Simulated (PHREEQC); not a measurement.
Solution (25 °C): 0.00099 mol/kgw Na2SO4, 0.0023 mol/kgw TMAH and 0.14 mol/kgw Na2CO3. Closed to the air; pH follows from the charge balance.

All values are PHREEQC results (ion-association model, wateq4f.dat), not measurements.

```json
[
 {"quantity": "pH", "before": "11.46", "after": "11.31"},
 {"quantity": "ionic strength (mol/kgw)", "before": "0.279", "after": "0.279"},
 {"quantity": "Na+ (mol/kgw)", "before": "0.210", "after": "0.210"}
]
```

**Question.** Name the change that produced these shifts.
A) Na2CO3 from 0.14 to 0.07 mol/kgw
B) Na2SO4 left out
C) Na2CO3 left out
D) 0.002 mol/kgw H4SiO4 added
E) Na2SO4 replaced by NaAsO2 at the same molality

**Answer.** D, 0.002 mol/kgw H4SiO4 added

No solid was allowed to form. (CH3)4N+ isn't in the database: it is added as a free cation with an ion size of 4 Å.
